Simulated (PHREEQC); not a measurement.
Part of a PHREEQC output (ion-association model, phreeqc.dat) (species under 1e-09 mol/kgw left out):

```
Initial solution 1.

-----------------------------Solution composition------------------------------

	Elements           Molality       Moles

	F                 7.260e-01   7.260e-01
	N(-3)             6.600e-01   6.600e-01
	S(6)              1.000e-02   1.000e-02
	Si                3.900e-07   3.900e-07

----------------------------Description of solution----------------------------

                                       pH  =   4.222      Charge balance
                                       pe  =   4.000
    Specific Conductance (µS/cm,  25°C)  = 55282
                        Density (g/cm³)  =   1.00991
                               Volume (L)  =   1.01667
                        Activity of water  =   0.977
                 Ionic strength (mol/kgw)  =   6.593e-01
                       Mass of water (kg)  =   1.000e+00
                 Total alkalinity (eq/kg)  =  -8.600e-02
                       Temperature (°C)  =  25.00
                  Electrical balance (eq)  =  -1.178e-16
 Percent error, 100*(Cat-|An|)/(Cat+|An|)  =  -0.00
                               Iterations  =   9
                                  Total H  = 1.137384e+02
                                  Total O  = 5.554622e+01

----------------------------Distribution of species----------------------------

                                               Log       Log       Log    mole V
   Species          Molality    Activity  Molality  Activity     Gamma  cm³/mol

   H+              7.943e-05   6.001e-05    -4.100    -4.222    -0.122      0.00
   H2O             5.551e+01   9.774e-01     1.744    -0.010     0.000     18.07
F             7.260e-01
   F-              5.816e-01   3.552e-01    -0.235    -0.450    -0.214     -0.58
   HF2-            5.845e-02   4.356e-02    -1.233    -1.361    -0.128     22.80
   HF              2.746e-02   3.197e-02    -1.561    -1.495     0.066     12.50
   SiF6-2          3.900e-07   7.607e-08    -6.409    -7.119    -0.710     45.52
N(-3)         6.600e-01
   NH4+            6.546e-01   3.694e-01    -0.184    -0.432    -0.248     18.44
   NH4SO4-         5.393e-03   4.019e-03    -2.268    -2.396    -0.128     39.94
   NH3             3.014e-06   3.508e-06    -5.521    -5.455     0.066     24.42
S(6)          1.000e-02
   NH4SO4-         5.393e-03   4.019e-03    -2.268    -2.396    -0.128     39.94
   SO4-2           4.601e-03   8.445e-04    -2.337    -3.073    -0.736     17.46
   HSO4-           6.611e-06   4.927e-06    -5.180    -5.307    -0.128     40.96
Si            3.900e-07
   SiF6-2          3.900e-07   7.607e-08    -6.409    -7.119    -0.710     45.52

------------------------------Saturation indices-------------------------------

  Phase               SI** log IAP   log K(298 K,   1 atm)

  Chalcedony      -14.18    -17.73   -3.55  SiO2
  H2(g)           -16.49    -19.59   -3.10  H2
  H2O(g)           -1.51     -0.01    1.50  H2O
  NH3(g)           -7.25     -5.45    1.80  NH3
  O2(g)           -50.32    -53.21   -2.89  O2
  Quartz          -13.75    -17.73   -3.98  SiO2
  SiO2(a)         -15.02    -17.73   -2.71  SiO2

**For a gas, SI = log10(fugacity). Fugacity = pressure * phi / 1 atm.
  For ideal gases, phi = 1.
```

Q: What share of the S does its main species hold, and what mean charge does dissolved S carry?

A: NH4SO4- holds 54 % of the S; over all its species the charge per S is -1.46.

No solid was allowed to form. SiF6-2 is the database's only silicon fluoride. Rows of some solids may be left out of the saturation table. The pe isn't typed and stays at its default of 4, so the indices of metals, sulfur and redox gases mean little. The printed conductance leaves out ions that have no diffusion coefficient in the database.
